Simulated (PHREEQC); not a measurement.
Solution A (0.059 mol/kgw FeCl3, 0.0048 mol/kgw H3AsO4, 0.00032 mol/kgw H2SO4 and 0.0045 mol/kgw Na2SO4) is mixed with solution B (0.0055 mol (CH3)4NCl and 0.0035 mol Na3PO4 per kg of water) at 25 °C; shares are by mass of water, 1 kg in all. Oxygen is held at 0.21 atm. CO2 from the air is kept out. Names ending in (a), (am) or -a are amorphous solids. The run lets Fe(OH)3(a), Strengite, Scorodite, Jarosite-Na, Halite, Mirabilite precipitate or redissolve, and no other solid.

The numbers come from PHREEQC with the ion-association model, wateq4f.dat.

Question: Predict pH, Strengite (mol), Fe in solution (mol/kgw) at share of solution B = 0, 0.3, 0.9.

Answer: 
```
share of solution B    pH  Strengite (mol)  Fe in solution (mol/kgw)
-------------------  ----  ---------------  ------------------------
0                    1.93                0                    0.0590
0.3                  2.00          0.00104                    0.0403
0.9                  2.68          0.00315                   0.00259
```

Strengite, Jarosite-Na form slowly in practice; the run takes equilibrium as reached. The database's scorodite may be far more soluble than the real mineral, and it has no iron arsenate complexes; the constant wasn't checked at its source. (CH3)4N+ isn't in the database: it is added as a free cation with an ion size of 4 Å. H3PO4, which wateq4f.dat lacks, is added to it with the constant of phreeqc.dat.
